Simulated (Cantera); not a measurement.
Cantera with NASA thermochemical tables; ideal gases at 1 bar, condensed phases pure. Values are per mole of reaction as written; species without (g) are pure solids or liquids, kept so even where they would boil at 1 bar. ZrN: taken at fixed stoichiometry.

Task: Between 1123 and 2523 K, where is each reaction favourable under standard conditions?
- Zr + 2 NO(g) = ZrO₂ + 2 N(g)
- 3 Zr + 2 O₃(g) = 3 ZrO₂
- ZrO₂ + NO₂(g) = ZrN + 4 O(g)

Result: 
- Zr + 2 NO(g) = ZrO₂ + 2 N(g): ΔG° is -231 kJ at 1123 K and -129 kJ at 2523 K; it stays negative (K > 1). ΔH° is -323 kJ and ΔS° -77 J/K at 2523 K.
- 3 Zr + 2 O₃(g) = 3 ZrO₂: ΔG° is -3095 kJ at 1123 K and -2517 kJ at 2523 K; it stays negative (K > 1). ΔH° is -3624 kJ and ΔS° -439 J/K at 2523 K.
- ZrO₂ + NO₂(g) = ZrN + 4 O(g): ΔG° is 1239 kJ at 1123 K and 655 kJ at 2523 K; it stays positive (K < 1). ΔH° is 1715 kJ and ΔS° 420 J/K at 2523 K.
